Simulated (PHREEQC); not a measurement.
## Brine

Consider water at 20 °C with 1.65 mol/kgw MgSO4 and 1.6 mol/kgw KCl. Closed to the air; pH follows from the charge balance.

All values are PHREEQC results (Pitzer model, pitzer.dat), not measurements.

Question: Give the saturation index SI = log(IAP/K) of Kainite (KMgClSO4:3H2O), Schoenite (K2Mg(SO4)2:6H2O), Arcanite (K2SO4), Leonite (K2Mg(SO4)2:4H2O), Brucite (Mg(OH)2), Carnallite (KMgCl3:6H2O), before anything precipitates. Which could form?

Answer: Kainite -1.94; Schoenite +0.19; Arcanite +0.08; Leonite -0.07; Brucite -5.36; Carnallite -4.81. Supersaturated: Schoenite, Arcanite.
